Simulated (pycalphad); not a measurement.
The Al-Zr system

CALPHAD calculation (pycalphad, COST 507 light-alloy database (1999)), 1 atm. These are 1990s assessments: newer ones move some temperatures and phases. Diffusion is slow at the low end, where real alloys seldom reach equilibrium.

Phases 1 to 3 are ordered by rising Zr content. The map covers 227 °C to 2077 °C; reactions that its mapper missed or could not classify are not listed.

```json
[
 {"reaction on cooling": "liquid → AL3ZR + AL2ZR", "T (°C)": "(withheld)", "Zr in phase 1 (at.%)": "25.0", "Zr in phase 2 (at.%)": "(withheld)", "Zr in phase 3 (at.%)": "33.3"},
 {"reaction on cooling": "AL2ZR + liquid → AL3ZR2", "T (°C)": "1595.9", "Zr in phase 1 (at.%)": "33.3", "Zr in phase 2 (at.%)": "40.0", "Zr in phase 3 (at.%)": "41.0"},
 {"reaction on cooling": "liquid → AL3ZR2 + AL4ZR5", "T (°C)": "1492.2", "Zr in phase 1 (at.%)": "40.0", "Zr in phase 2 (at.%)": "52.5", "Zr in phase 3 (at.%)": "55.6"},
 {"reaction on cooling": "AL4ZR5 + liquid → AL2ZR3", "T (°C)": "1428.7", "Zr in phase 1 (at.%)": "55.6", "Zr in phase 2 (at.%)": "60.0", "Zr in phase 3 (at.%)": "65.3"},
 {"reaction on cooling": "AL2ZR3 + liquid → AL3ZR5", "T (°C)": "(withheld)", "Zr in phase 1 (at.%)": "60.0", "Zr in phase 2 (at.%)": "62.5", "Zr in phase 3 (at.%)": "69.6"},
 {"reaction on cooling": "liquid → AL3ZR5 + bcc", "T (°C)": "1375.6", "Zr in phase 1 (at.%)": "62.5", "Zr in phase 2 (at.%)": "70.2", "Zr in phase 3 (at.%)": "76.9"},
 {"reaction on cooling": "AL3ZR2 + AL4ZR5 → ALZR", "T (°C)": "1256.3", "Zr in phase 1 (at.%)": "40.0", "Zr in phase 2 (at.%)": "50.0", "Zr in phase 3 (at.%)": "55.6"},
 {"reaction on cooling": "AL3ZR5 + bcc → ALZR2", "T (°C)": "1251.1", "Zr in phase 1 (at.%)": "62.5", "Zr in phase 2 (at.%)": "66.7", "Zr in phase 3 (at.%)": "80.1"},
 {"reaction on cooling": "ALZR2 + bcc → ALZR3", "T (°C)": "979.2", "Zr in phase 1 (at.%)": "66.7", "Zr in phase 2 (at.%)": "75.0", "Zr in phase 3 (at.%)": "87.7"},
 {"reaction on cooling": "AL3ZR5 → AL2ZR3 + ALZR2", "T (°C)": "968.5", "Zr in phase 1 (at.%)": "60.0", "Zr in phase 2 (at.%)": "62.5", "Zr in phase 3 (at.%)": "66.7"},
 {"reaction on cooling": "ALZR3 + bcc → hcp", "T (°C)": "939.0", "Zr in phase 1 (at.%)": "75.0", "Zr in phase 2 (at.%)": "87.9", "Zr in phase 3 (at.%)": "89.4"},
 {"reaction on cooling": "liquid + AL3ZR → fcc", "T (°C)": "660.7", "Zr in phase 1 (at.%)": "0.03", "Zr in phase 2 (at.%)": "0.08", "Zr in phase 3 (at.%)": "25.0"}
]
```

Q: Some entries are withheld; supply them.

A: 
- liquid → AL3ZR + AL2ZR, T (°C): 1614.8
- liquid → AL3ZR + AL2ZR, Zr in phase 2 (at.%): 27.7
- AL2ZR3 + liquid → AL3ZR5, T (°C): 1382.7

Database names, with the compositions (at.%) that they take in these runs: AL3ZR: Al 75 Zr 25; AL2ZR: Al 67 Zr 33; AL3ZR2: Al 60 Zr 40; AL4ZR5: Zr 56 Al 44; AL2ZR3: Zr 60 Al 40; AL3ZR5: Zr 62 Al 38; ALZR: Al 50 Zr 50; ALZR2: Zr 67 Al 33; ALZR3: Zr 75 Al 25.
